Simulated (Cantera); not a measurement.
A closed system holds: 1 mol CF₄, 0.092 mol H₂, equilibrated at 2148 K and 13300 Pa.

Cantera equilibrium calculation (NASA polynomials, part measured and part estimated; ideal gas, pure solids and liquids). Candidate condensed phases: C, C₆H₆, C₇H₈, C₈H₁₈; 95 gas species. The tables' values for C₂F₄ are old estimates; treat these amounts as uncertain. Gases not in the tables: C₂F₆ and larger saturated fluorocarbons. Kinetics and transport are ignored.

Base state: CF₄ 0.740, HF 0.153, CF₂ 0.0802, F 0.0179, CF₃ 0.00960, CF 0.000156, C₂F₄ 1.33e-5 (mole fractions); condensed: gas only.

### Question
What changes in the equilibrium state with this change: CF₄ replaced by CHF₃?

### Answer
| species | before | after |
|---|---|---|
| HF | 0.153 | 0.698 |
| CF₄ | 0.740 | 0.238 |
| CF₂ | 0.0802 | 0.0465 |
| F | 0.0179 | 0.0133 |
| C₂F₄ | 1.33e-5 | 4.47e-6 |
| CHF₃ | 6.00e-6 | 1.59e-5 |
| C(graphite), mol | 0 | 0.510 |
